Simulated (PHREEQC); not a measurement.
0.053 g of hydrous ferric oxide (600 m²/g; 0.2 weak and 0.005 strong sites per Fe, Dzombak-Morel constants, diffuse double layer) in 1 kg of water with 0.005 mol/kgw of an inert sodium salt and 0.054 mmol/kgw Na2SO4, 0.017 mmol/kgw SrCl2 and 0.00061 mmol/kgw CdCl2, at 25 °C; the pH is set by adding NaOH or the inert anion's acid. Oxygen is held at 0.21 atm. No CO2 enters from the air. No solid was allowed to form.

The series has 13 steps of pH, from 3 to 11.

Model: ion-association model, wateq4f.dat, run in PHREEQC.

**Question.** Near which pH is half of the S sorbed, and on which side is more sorbed?

**Answer.** Near pH 5.4, with more sorbed at lower pH.

**Question.** Near which pH is half of the Sr sorbed, and on which side is more sorbed?

**Answer.** Near pH 9.5, with more sorbed at higher pH.

**Question.** Near which pH is half of the Cd sorbed, and on which side is more sorbed?

**Answer.** Near pH 6.6, with more sorbed at higher pH.

The oxide is taken as insoluble; below pH 4 it would dissolve.
